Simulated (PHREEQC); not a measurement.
Consider water at 25 °C with 0.017 mol/kgw K2HPO4, 7.2e-05 mol/kgw NaBr and 0.05 mol/kgw Cu(NO3)2. Closed to the air; pH follows from the charge balance.

Equilibrium calculation in PHREEQC: ion-association model, wateq4f.dat.

Task: Give the saturation index SI = log(IAP/K) of Cu(OH)2 (Cu(OH)2), Cu2(OH)3NO3 (Cu2(OH)3NO3), Tenorite (CuO), Cu3(PO4)2:3H2O (Cu3(PO4)2:3H2O), before anything precipitates. Which could form?

Result: Cu(OH)2 +1.03; Cu2(OH)3NO3 +3.16; Tenorite +2.06; Cu3(PO4)2:3H2O +9.59. Supersaturated: Cu(OH)2, Cu2(OH)3NO3, Tenorite, Cu3(PO4)2:3H2O. (pH 5.80.)

H3PO4, which wateq4f.dat lacks, is added to it with the constant of phreeqc.dat. The database has no phosphate complexes of Cu.
